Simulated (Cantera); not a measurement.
A perfectly stirred reactor is fed with C₂H₆ : O₂ : N₂ = 1 : 3.89 : 14.6 (molar parts), equivalence ratio 0.90, at 4.93 atm; it is adiabatic with a 425 K inlet, and is followed from long to short residence time, starting on the burning branch (τ in s: 0.11, 0.047, 0.019, 0.008, 0.0033, 0.0014, 0.00056, 0.00023, 9.5e-05, 3.9e-05, 1.6e-05).

Model: GRI-Mech 3.0 (53 species, 325 reactions), integrated in Cantera.

```json
[
 {"quantity": "blow-out, bracketed by the residence times tried", "before": "burning at 39.0 µs, out at 16.0 µs", "after": "burning at 16.0 µs, the shortest tried"},
 {"quantity": "x(C₂H₆) at τ = 0.110 s", "before": "5.89e-8", "after": "2.17e-8"},
 {"quantity": "x(O₂) at τ = 0.110 s", "before": "0.0193", "after": "0.0251"},
 {"quantity": "x(H) at τ = 0.110 s", "before": "0.000115", "after": "0.000611"},
 {"quantity": "x(O) at τ = 0.110 s", "before": "0.000270", "after": "0.00103"},
 {"quantity": "x(H₂O) at τ = 0.110 s", "before": "0.147", "after": "0.174"},
 {"quantity": "x(C₂H₆) at τ = 1.40 ms", "before": "3.77e-6", "after": "1.63e-6"},
 {"quantity": "x(O₂) at τ = 1.40 ms", "before": "0.0232", "after": "0.0291"},
 {"quantity": "x(H) at τ = 1.40 ms", "before": "0.000508", "after": "0.000917"},
 {"quantity": "x(O) at τ = 1.40 ms", "before": "0.000750", "after": "0.00143"},
 {"quantity": "x(H₂O) at τ = 1.40 ms", "before": "0.144", "after": "0.172"}
]
```

What was changed between the two runs?
A) pressure from 4.93 atm to 1.00 atm
B) pressure from 4.93 atm to 0.987 atm
C) pressure from 4.93 atm to 1.58 atm
D) N2 14.6 to 11 parts

D, N2 14.6 to 11 parts
